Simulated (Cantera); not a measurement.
**Adiabatic ignition**

An adiabatic, constant-volume homogeneous reactor starts with C₂H₄ : O₂ : N₂ = 1 : 3.95 : 30.8 (molar parts), at 1450 K and 3.00 bar.

Cantera simulation using GRI-Mech 3.0 (53 species, 325 reactions); the numbers are that mechanism's predictions, not measurements. GRI-Mech 3.0 was tuned for natural gas; its chemistry of ethylene as a main component is partial and can be far from experiment.

```json
[
 {"t (s)": "1.00e-6", "T (K)": "1450", "P (bar)": "3.00", "x C₂H₄": "0.0280", "x O₂": "0.110", "x HCO": "2.66e-11", "x NO": "<1e-12", "x CH₃": "3.35e-10", "x CH₂CO": "4.35e-10", "x CH₄": "1.43e-12"},
 {"t (s)": "4.27e-6", "T (K)": "1450", "P (bar)": "3.00", "x C₂H₄": "0.0280", "x O₂": "0.110", "x HCO": "3.97e-10", "x NO": "<1e-12", "x CH₃": "1.43e-8", "x CH₂CO": "1.81e-8", "x CH₄": "2.09e-10"},
 {"t (s)": "1.82e-5", "T (K)": "1452", "P (bar)": "3.01", "x C₂H₄": "0.0274", "x O₂": "0.110", "x HCO": "4.37e-6", "x NO": "1.26e-11", "x CH₃": "0.000134", "x CH₂CO": "0.000211", "x CH₄": "6.37e-6"},
 {"t (s)": "7.77e-5", "T (K)": "2480", "P (bar)": "5.19", "x C₂H₄": "<1e-12", "x O₂": "0.0306", "x HCO": "1.19e-8", "x NO": "0.000221", "x CH₃": "<1e-12", "x CH₂CO": "<1e-12", "x CH₄": "<1e-12"},
 {"t (s)": "0.000331", "T (K)": "2573", "P (bar)": "5.36", "x C₂H₄": "<1e-12", "x O₂": "0.0280", "x HCO": "2.38e-9", "x NO": "0.00103", "x CH₃": "<1e-12", "x CH₂CO": "<1e-12", "x CH₄": "<1e-12"},
 {"t (s)": "0.00141", "T (K)": "2568", "P (bar)": "5.35", "x C₂H₄": "<1e-12", "x O₂": "0.0267", "x HCO": "2.30e-9", "x NO": "0.00359", "x CH₃": "<1e-12", "x CH₂CO": "<1e-12", "x CH₄": "<1e-12"},
 {"t (s)": "0.00603", "T (K)": "2558", "P (bar)": "5.32", "x C₂H₄": "<1e-12", "x O₂": "0.0246", "x HCO": "2.21e-9", "x NO": "0.00792", "x CH₃": "<1e-12", "x CH₂CO": "<1e-12", "x CH₄": "<1e-12"},
 {"t (s)": "0.0257", "T (K)": "2555", "P (bar)": "5.32", "x C₂H₄": "<1e-12", "x O₂": "0.0241", "x HCO": "2.19e-9", "x NO": "0.00895", "x CH₃": "<1e-12", "x CH₂CO": "<1e-12", "x CH₄": "<1e-12"},
 {"t (s)": "0.110", "T (K)": "2555", "P (bar)": "5.32", "x C₂H₄": "<1e-12", "x O₂": "0.0241", "x HCO": "2.19e-9", "x NO": "0.00895", "x CH₃": "<1e-12", "x CH₂CO": "<1e-12", "x CH₄": "<1e-12"},
 {"t (s)": "0.469", "T (K)": "2555", "P (bar)": "5.32", "x C₂H₄": "<1e-12", "x O₂": "0.0241", "x HCO": "2.19e-9", "x NO": "0.00895", "x CH₃": "<1e-12", "x CH₂CO": "<1e-12", "x CH₄": "<1e-12"},
 {"t (s)": "2.00", "T (K)": "2555", "P (bar)": "5.32", "x C₂H₄": "<1e-12", "x O₂": "0.0241", "x HCO": "2.19e-9", "x NO": "0.00895", "x CH₃": "<1e-12", "x CH₂CO": "<1e-12", "x CH₄": "<1e-12"}
]
```
x: mole fraction; the columns are a selection and need not sum to one.

```
Quantity                                                             Value
---------------------------------  ---------------------------------------
time of steepest temperature rise                                  26.8 µs
temperature at 2.00 s                                               2555 K
equilibrium temperature                                             2555 K
x(C₂H₄) at 2.00 s                    <1e-12 (gas-phase equilibrium <1e-12)
x(O₂) at 2.00 s                      0.0241 (gas-phase equilibrium 0.0241)
x(HCO) at 2.00 s                   2.19e-9 (gas-phase equilibrium 2.19e-9)
```
